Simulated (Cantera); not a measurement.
Cantera run:

```python
import numpy as np
import cantera as ct

gas_names = """
    C CO COS CO2 CS CS2 C2 C2O C3 C3O2 C4 C5 Fe FeC5O5 FeO O O2 O3 S SO SO2 SO3 S2 S2O S8
""".split()
cond_names = """
    C(gr) Fe(a) Fe(c) Fe(d) Fe(L) FeC5O5(L) FeO(s) FeO(L) FeS(a) FeS(b) FeS(c) FeS(L) FeSO4(s) FeS2(s)
    Fe2O3(s) Fe2S3O12(s) Fe3O4(s) S(cr1) S(cr2) S(L)
""".split()


# ... load() reads the species with a 1 bar reference pressure and builds the phases ...
atoms = {
    'Fe': {'Fe': 1},
    'SO2': {'S': 1, 'O': 2},
    'CO': {'C': 1, 'O': 1},
}
top_T = {'C(gr)': 4500, 'FeSO4(s)': 950, 'FeS2(s)': 1010, 'Fe2O3(s)': 1830, 'Fe2S3O12(s)': 1100, 'Fe3O4(s)': 1870}  # K; cautious upper limits of use, not melting points


# ... equilibrate(T, P, feed) seeds the gas with the atoms and calls Mixture.equilibrate('TP', solver="vcs", rtol=1e-11, max_steps=5000) ...
results = []
P = 1333.22  # Pa
for T in [1025, 1125, 1225, 1325, 1425, 1525, 1625, 1725, 1825]:
    for m in [5.6, 7.1, 9, 11, 14, 18, 23, 29, 37, 47, 60, 76, 96]:
        feed = {'Fe': 1, 'SO2': 0.34, 'CO': m}  # mol
        mix = equilibrate(T, P, feed)
        results.append((T, P, feed, dict(zip(mix.species_names, mix.species_moles))))

for T, P, feed, n in results:
    print(f"{T:7g} {feed['CO']:10.4g}  " + (" + ".join(c for c in cond_names if n.get(c, 0) > 1e-12) or "gas only"))
```

Result:

```
   1025        5.6  Fe(a) + FeS(c)
   1025        7.1  Fe(a) + FeS(c)
   1025          9  Fe(a) + FeS(c)
   1025         11  Fe(a) + FeS(c)
   1025         14  Fe(a) + FeS(c)
   1025         18  Fe(a) + FeS(c)
   1025         23  Fe(a) + FeS(c)
   1025         29  Fe(a) + FeS(c)
   1025         37  Fe(a) + FeS(c)
   1025         47  Fe(a) + FeS(c)
   1025         60  Fe(a) + FeS(c)
   1025         76  Fe(a) + FeS(c)
   1025         96  Fe(a) + FeS(c)
   1125        5.6  Fe(a) + FeS(c)
   1125        7.1  Fe(a) + FeS(c)
   1125          9  Fe(a) + FeS(c)
   1125         11  Fe(a) + FeS(c)
   1125         14  Fe(a) + FeS(c)
   1125         18  Fe(a) + FeS(c)
   1125         23  Fe(a) + FeS(c)
   1125         29  Fe(a) + FeS(c)
   1125         37  Fe(a) + FeS(c)
   1125         47  Fe(a) + FeS(c)
   1125         60  Fe(a) + FeS(c)
   1125         76  Fe(a) + FeS(c)
   1125         96  Fe(a) + FeS(c)
   1225        5.6  Fe(c) + FeS(c)
   1225        7.1  Fe(c) + FeS(c)
   1225          9  Fe(c) + FeS(c)
   1225         11  Fe(c) + FeS(c)
   1225         14  Fe(c) + FeS(c)
   1225         18  Fe(c) + FeS(c)
   1225         23  Fe(c) + FeS(c)
   1225         29  Fe(c) + FeS(c)
   1225         37  Fe(c) + FeS(c)
   1225         47  Fe(c) + FeS(c)
   1225         60  Fe(c) + FeS(c)
   1225         76  Fe(c) + FeS(c)
   1225         96  Fe(c) + FeS(c)
   1325        5.6  Fe(c) + FeS(c)
   1325        7.1  Fe(c) + FeS(c)
   1325          9  Fe(c) + FeS(c)
   1325         11  Fe(c) + FeS(c)
   1325         14  Fe(c) + FeS(c)
   1325         18  Fe(c) + FeS(c)
   1325         23  Fe(c) + FeS(c)
   1325         29  Fe(c) + FeS(c)
   1325         37  Fe(c) + FeS(c)
   1325         47  Fe(c) + FeS(c)
   1325         60  Fe(c) + FeS(c)
   1325         76  Fe(c) + FeS(c)
   1325         96  Fe(c) + FeS(c)
   1425        5.6  Fe(c) + FeS(c)
   1425        7.1  Fe(c) + FeS(c)
   1425          9  Fe(c) + FeS(c)
   1425         11  Fe(c) + FeS(c)
   1425         14  Fe(c) + FeS(c)
   1425         18  Fe(c) + FeS(c)
   1425         23  Fe(c) + FeS(c)
   1425         29  Fe(c) + FeS(c)
   1425         37  Fe(c) + FeS(c)
   1425         47  Fe(c) + FeS(c)
   1425         60  Fe(c) + FeS(c)
   1425         76  Fe(c) + FeS(c)
   1425         96  Fe(c) + FeS(c)
   1525        5.6  Fe(c) + FeS(L)
   1525        7.1  Fe(c) + FeS(L)
   1525          9  Fe(c) + FeS(L)
   1525         11  Fe(c) + FeS(L)
   1525         14  Fe(c) + FeS(L)
   1525         18  Fe(c) + FeS(L)
   1525         23  Fe(c) + FeS(L)
   1525         29  Fe(c) + FeS(L)
   1525         37  Fe(c) + FeS(L)
   1525         47  Fe(c) + FeS(L)
   1525         60  Fe(c) + FeS(L)
   1525         76  Fe(c) + FeS(L)
   1525         96  Fe(c)
   1625        5.6  Fe(c) + FeS(L)
   1625        7.1  Fe(c) + FeS(L)
   1625          9  Fe(c) + FeS(L)
   1625         11  Fe(c) + FeS(L)
   1625         14  Fe(c) + FeS(L)
   1625         18  Fe(c) + FeS(L)
   1625         23  Fe(c) + FeS(L)
   1625         29  Fe(c)
   1625         37  Fe(c)
   1625         47  Fe(c)
   1625         60  Fe(c)
   1625         76  Fe(c)
   1625         96  Fe(c)
   1725        5.6  Fe(d) + FeS(L)
   1725        7.1  Fe(d) + FeS(L)
   1725          9  Fe(d) + FeS(L)
   1725         11  Fe(d)
   1725         14  Fe(d)
   1725         18  Fe(d)
   1725         23  Fe(d)
   1725         29  Fe(d)
   1725         37  Fe(d)
   1725         47  Fe(d)
   1725         60  Fe(d)
   1725         76  Fe(d)
   1725         96  Fe(d)
   1825        5.6  Fe(L) + FeO(L)
   1825        7.1  Fe(L)
   1825          9  Fe(L)
   1825         11  Fe(L)
   1825         14  Fe(L)
   1825         18  Fe(L)
   1825         23  Fe(L)
   1825         29  Fe(L)
   1825         37  Fe(L)
   1825         47  Fe(L)
   1825         60  Fe(L)
   1825         76  Fe(L)
   1825         96  Fe(L)
```

Equilibrium computed with Cantera from the NASA thermochemical tables; the gas is ideal and each condensed phase is pure. Each liquid is taken as pure. Metal and sulfide melt together well below either melting point, which pure phases cannot show. Mutual solubility and eutectic melting of coexisting phases are not modelled. The tables' stoichiometric FeO is somewhat more stable than real wüstite, so its field is too wide. FeO, FeS: taken at fixed stoichiometry.
